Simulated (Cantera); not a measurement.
Cantera run, input and output.

```python
import numpy as np
import cantera as ct

gas = ct.Solution("gri30.yaml")
gas.TPX = 1050, 1700000, {'C2H4': 1, 'O2': 3.23, 'N2': 22.6}
reactor = ct.IdealGasConstPressureReactor(gas, energy="on", clone=False)
net = ct.ReactorNet([reactor])
net.rtol, net.atol = 1e-08, 1e-16
show = ['C2H4', 'O2', 'CH2', 'CO2', 'CH3']
times = np.geomspace(1e-05, 5, 10)

steps = ct.SolutionArray(gas, extra=["t"])
rows = []
print(f"{'t/s':>10s}{'T/K':>9s}{'P/Pa':>11s}" + "".join(f"{s:>11s}" for s in show))
for t in times:
    while net.time < t:
        t_next = net.step()
        steps.append(gas.state, t=t_next)
    rows.append([np.interp(t, steps.t, y) for y in (steps.T, steps.P, *steps(*show).X.T)])
    print(f"{t:10.3e}{rows[-1][0]:9.1f}{rows[-1][1]:11.4g}" + "".join(f"{x:11.3e}" for x in rows[-1][2:]))
rate = np.gradient(steps.T, steps.t)
print("integrator steps:", len(steps.t))
if steps.T.max() > steps.T[0] + 200:
    print(f"time of steepest temperature rise: {steps.t[rate.argmax()]:.4e} s")
gas.TPX = 1050, 1700000, {'C2H4': 1, 'O2': 3.23, 'N2': 22.6}
gas.equilibrate("HP")
print(f"equilibrium (HP): T = {gas.T:.1f} K  " + "  ".join(f"{s} {gas[s].X[0]:.3e}" for s in show))
```

Result:

```
       t/s      T/K       P/Pa       C2H4         O2        CH2        CO2        CH3
 1.000e-05   1050.0    1.7e+06  3.727e-02  1.204e-01  7.417e-25  8.983e-22  5.222e-15
 4.298e-05   1050.0    1.7e+06  3.727e-02  1.204e-01  4.382e-24  2.299e-20  2.090e-14
 1.847e-04   1050.0    1.7e+06  3.727e-02  1.204e-01  3.002e-23  6.150e-19  5.788e-14
 7.937e-04   1050.0    1.7e+06  3.727e-02  1.204e-01  1.925e-22  1.763e-17  8.424e-14
 3.411e-03   1050.0    1.7e+06  3.727e-02  1.204e-01  1.167e-21  4.530e-16  1.384e-13
 1.466e-02   1050.0    1.7e+06  3.727e-02  1.204e-01  1.777e-20  2.101e-14  1.026e-12
 6.300e-02   2316.0    1.7e+06  2.124e-27  8.317e-03  2.280e-18  7.193e-02  1.222e-17
 2.707e-01   2314.3    1.7e+06  2.203e-27  7.986e-03  2.301e-18  7.190e-02  1.256e-17
 1.163e+00   2314.3    1.7e+06  2.203e-27  7.986e-03  2.301e-18  7.190e-02  1.256e-17
 5.000e+00   2314.3    1.7e+06  2.203e-27  7.986e-03  2.301e-18  7.190e-02  1.256e-17
integrator steps: 2294
time of steepest temperature rise: 3.9907e-02 s
equilibrium (HP): T = 2314.3 K  C2H4 2.515e-27  O2 7.986e-03  CH2 2.997e-18  CO2 7.190e-02  CH3 1.649e-17
```

Computed with Cantera and GRI-Mech 3.0 (53 species, 325 reactions). GRI-Mech 3.0 was tuned for natural gas; its chemistry of ethylene as a main component is partial and can be far from experiment. The pressure lies above the range GRI-Mech 3.0 was tuned for (to about 10 atm).
